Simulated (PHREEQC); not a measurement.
PHREEQC input (ion-association model, phreeqc.dat):

```
SOLUTION 1
  temp 25
  units mol/kgw
  pH 7 charge
  P 0.059
  Na 0.109
  C(4) 0.025
  Cl 6.2e-05
  K 6.2e-05
END
```

Output:

```
Initial solution 1.

-----------------------------Solution composition------------------------------

	Elements           Molality       Moles

	C(4)              2.500e-02   2.500e-02
	Cl                6.200e-05   6.200e-05
	K                 6.200e-05   6.200e-05
	Na                1.090e-01   1.090e-01
	P                 5.900e-02   5.900e-02

----------------------------Description of solution----------------------------

                                       pH  =   6.833      Charge balance
                                       pe  =   4.000
    Specific Conductance (µS/cm,  25°C)  = 7721
                        Density (g/cm³)  =   1.00481
                               Volume (L)  =   1.00481
                        Activity of water  =   0.997
                 Ionic strength (mol/kgw)  =   1.343e-01
                       Mass of water (kg)  =   1.000e+00
                 Total alkalinity (eq/kg)  =   5.000e-02
                       Total CO2 (mol/kg)  =   2.500e-02
                       Temperature (°C)  =  25.00
                  Electrical balance (eq)  =   2.044e-10
 Percent error, 100*(Cat-|An|)/(Cat+|An|)  =   0.00
                               Iterations  =  10
                                  Total H  = 1.111208e+02
                                  Total O  = 5.581239e+01

----------------------------Distribution of species----------------------------

                                               Log       Log       Log    mole V
   Species          Molality    Activity  Molality  Activity     Gamma  cm³/mol

   H+              1.807e-07   1.470e-07    -6.743    -6.833    -0.090      0.00
   OH-             9.293e-08   6.865e-08    -7.032    -7.163    -0.131     -3.65
   H2O             5.551e+01   9.968e-01     1.744    -0.001     0.000     18.07
C(4)          2.500e-02
   HCO3-           1.948e-02   1.501e-02    -1.710    -1.824    -0.113     25.31
   CO2             4.824e-03   4.976e-03    -2.317    -2.303     0.013     34.43
   NaHCO3          6.690e-04   6.900e-04    -3.175    -3.161     0.013      1.80
   CO3-2           1.360e-05   4.790e-06    -4.867    -5.320    -0.453     -3.95
   NaCO3-          9.528e-06   7.291e-06    -5.021    -5.137    -0.116     -0.09
   (CO2)2          4.406e-07   4.544e-07    -6.356    -6.343     0.013     68.87
Cl            6.200e-05
   Cl-             6.200e-05   4.620e-05    -4.208    -4.335    -0.128     18.38
H(0)          2.965e-25
   H2              1.482e-25   1.529e-25   -24.829   -24.816     0.013     28.61
K             6.200e-05
   K+              6.091e-05   4.521e-05    -4.215    -4.345    -0.129      9.28
   KHPO4-          1.087e-06   8.378e-07    -5.964    -6.077    -0.113     38.58
Na            1.090e-01
   Na+             1.064e-01   8.174e-02    -0.973    -1.088    -0.114     -1.03
   NaHPO4-         1.966e-03   1.515e-03    -2.706    -2.820    -0.113     43.15
   NaHCO3          6.690e-04   6.900e-04    -3.175    -3.161     0.013      1.80
   NaCO3-          9.528e-06   7.291e-06    -5.021    -5.137    -0.116     -0.09
   NaOH            5.441e-19   5.612e-19   -18.264   -18.251     0.013     (0)
O(0)          0.000e+00
   O2              0.000e+00   0.000e+00   -42.765   -42.752     0.013     30.40
P             5.900e-02
   H2PO4-          2.920e-02   2.249e-02    -1.535    -1.648    -0.113     33.67
   HPO4-2          2.783e-02   9.504e-03    -1.555    -2.022    -0.467      7.97
   NaHPO4-         1.966e-03   1.515e-03    -2.706    -2.820    -0.113     43.15
   KHPO4-          1.087e-06   8.378e-07    -5.964    -6.077    -0.113     38.58
   H3PO4           4.719e-07   4.867e-07    -6.326    -6.313     0.013     47.41
   PO4-3           3.982e-07   2.916e-08    -6.400    -7.535    -1.135    -20.53

------------------------------Saturation indices-------------------------------

  Phase               SI** log IAP   log K(298 K,   1 atm)

  CO2(g)           -0.83     -2.30   -1.47  CO2
  H2(g)           -21.71    -24.82   -3.10  H2
  H2O(g)           -1.50     -0.00    1.50  H2O
  Halite           -6.99     -5.42    1.57  NaCl
  O2(g)           -39.86    -42.75   -2.89  O2
  Sylvite          -9.58     -8.68    0.90  KCl

**For a gas, SI = log10(fugacity). Fugacity = pressure * phi / 1 atm.
  For ideal gases, phi = 1.
```

Precipitation was switched off in this run. Rows of some solids may be left out of the saturation table. The pe isn't typed and stays at its default of 4, so the indices of metals, sulfur and redox gases mean little.
